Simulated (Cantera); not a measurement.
Source: NASA polynomial tables (part measured, part estimated), evaluated in Cantera. Values are per mole of reaction as written; species without (g) are pure solids or liquids, kept so even where they would boil at 1 bar.

### Question
Between 300 and 748 K, where is each reaction favourable under standard conditions?
- Cl₂(g) + 2 N(g) + 8 H(g) = 2 NH₄Cl
- 3 Cl₂(g) + 8 NH₃(g) = 6 NH₄Cl + N₂(g)

### Answer
- Cl₂(g) + 2 N(g) + 8 H(g) = 2 NH₄Cl: ΔG° is -2941 kJ at 300 K and -2371 kJ at 748 K; it stays negative (K > 1). ΔH° is -3329 kJ and ΔS° -1281 J/K at 748 K.
- 3 Cl₂(g) + 8 NH₃(g) = 6 NH₄Cl + N₂(g): ΔG° is -1085 kJ at 300 K and -495 kJ at 748 K; it stays negative (K > 1). ΔH° is -1412 kJ and ΔS° -1225 J/K at 748 K.
